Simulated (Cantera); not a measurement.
Source: NASA polynomial tables (part measured, part estimated), evaluated in Cantera. Values are per mole of reaction as written; species without (g) are pure solids or liquids, kept so even where they would boil at 1 bar. VO: taken at fixed stoichiometry.

Q: Between 1975 and 2175 K, where is each reaction favourable under standard conditions?
- 2 V + 3 O(g) ⇌ V2O3
- 2 V2O5 ⇌ 4 VO + 3 O2(g)
- V2O5 + H(g) ⇌ 2 VO2(g) + OH(g)

A: 
- 2 V + 3 O(g) ⇌ V2O3: ΔG° is -1106 kJ at 1975 K and -1022 kJ at 2175 K; it stays negative (K > 1). ΔH° is -1936 kJ and ΔS° -420 J/K at 2175 K.
- 2 V2O5 ⇌ 4 VO + 3 O2(g): ΔG° is 542 kJ at 1975 K and 461 kJ at 2175 K; it stays positive (K < 1). ΔH° is 1449 kJ and ΔS° 454 J/K at 2175 K.
- V2O5 + H(g) ⇌ 2 VO2(g) + OH(g): ΔG° is 162 kJ at 1975 K and 104 kJ at 2175 K; it stays positive (K < 1). ΔH° is 728 kJ and ΔS° 287 J/K at 2175 K.
